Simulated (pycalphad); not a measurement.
All values are pycalphad results on the COST 507 light-alloy database (1999) (1 atm), not direct measurements. These are 1990s assessments: newer ones move some temperatures and phases. Amounts are mole fractions of atoms. Kinetics are ignored, which matters at the lower temperatures.

Problem. Give the equilibrium state of Si-70.93Mn (wt.%) at 625 K.

Solution. 
```
T = 625.00 K, P = 101325 Pa, N = 1 mol of atoms
G = -48584 J/mol, H = -18009 J/mol, S = 48.92 J/(mol K)  (SER reference)
chemical potentials (J/mol): Si -51244, Mn -46451
phase             fraction      x(Si)      x(Mn)
MNSI                0.5600     0.5000     0.5000
MN5SI3              0.4400     0.3750     0.6250
```

Database names, with the compositions (at.%) that they take in these runs: MNSI: Si 50 Mn 50; MN5SI3: Mn 62 Si 38.
